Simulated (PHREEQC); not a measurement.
Dissolve 0.015 mol HCl, 0.003 mol Al2(SO4)3 and 0.49 mol NiSO4 per kg of water at 25 °C. Closed to the air; pH follows from the charge balance.

Equilibrium calculation in PHREEQC: ion-association model, wateq4f.dat.

Q: Give the saturation index SI = log(IAP/K) of Morenosite (NiSO4:7H2O), Boehmite (AlOOH), Gibbsite (Al(OH)3), before anything precipitates. Which could form?

A: Morenosite -0.41; Boehmite -5.51; Gibbsite -5.04. All of them are undersaturated. (pH 2.60.)

The ionic strength is past about 0.7 mol/kgw, beyond the range of this activity model, so the values are rough.

A positive SI says that a solid can form, not how fast.
